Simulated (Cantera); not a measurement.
A Cantera script and what it prints.

```python
import numpy as np
import cantera as ct

gas_names = """
    N N2 Ti
""".split()
cond_names = """
    Ti(a) Ti(b) Ti(L) TiN(s) TiN(L)
""".split()


def load(file, names, dense=False):
    # The tables refer to 1 bar. Condensed volumes are neglected.
    table = {s.name: s for s in ct.Species.list_from_file(file)}
    out = []
    for n in names:
        d = dict(table[n].input_data)
        d["thermo"] = dict(d["thermo"], **{"reference-pressure": 1e5})
        if dense:
            d["equation-of-state"] = {"model": "constant-volume", "density": "1e6 g/cm^3"}
        out.append(ct.Species.from_dict(d))
    return out


gas = ct.Solution(thermo="ideal-gas", species=load("nasa_gas.yaml", gas_names))
cond = {s.name: ct.Solution(thermo="fixed-stoichiometry", species=[s], name=s.name)
        for s in load("nasa_condensed.yaml", cond_names, dense=True)}
atoms = {
    'TiN': {'Ti': 1, 'N': 1},
    'N2': {'N': 2},
}
top_T = {}  # K; cautious upper limits of use, not melting points


def equilibrate(T, P, feed):
    n = {}
    for name, mol in feed.items():
        for a, k in atoms[name].items():
            n[a] = n.get(a, 0.0) + k * mol
    gas.TPX = T, P, n
    mass = sum(n.values()) * gas.mean_molecular_weight
    gas.equilibrate("TP")
    valid = [c for c in cond.values() if c.min_temp <= T <= top_T.get(c.name, c.max_temp)]
    mix = ct.Mixture([(gas, mass / gas.mean_molecular_weight)] + [(c, 0.0) for c in valid])
    mix.T, mix.P = T, P
    mix.equilibrate("TP", solver="vcs", rtol=1e-11, max_steps=5000)
    return mix


results = []
feed = {'TiN': 1, 'N2': 0.24}  # mol
T = 1848.15  # K
P = 100000  # Pa
mix = equilibrate(T, P, feed)
results.append((T, P, feed, dict(zip(mix.species_names, mix.species_moles))))
x = sorted(zip(gas.X, gas.species_names), reverse=True)
print(f"T = {T:g} K  P = {P:g} Pa  gas = {mix.phase_moles(0):.4g} mol")
print("   x: " + "  ".join(f"{s} {v:.3e}" for v, s in x if v > 1e-06))
print("   condensed (mol): " + ("  ".join(f"{mix.phase(i).name} {mix.phase_moles(i):.4g}"
      for i in range(1, mix.n_phases) if mix.phase_moles(i) > 1e-12) or "none"))
```

It prints:

```
T = 1848.15 K  P = 100000 Pa  gas = 0.24 mol
   x: N2 1.000e+00
   condensed (mol): TiN(s) 1
```

Method: chemical equilibrium by Gibbs-energy minimisation in Cantera with the NASA 1993 tables (ideal gas, pure condensed phases). TiN: taken at fixed stoichiometry.
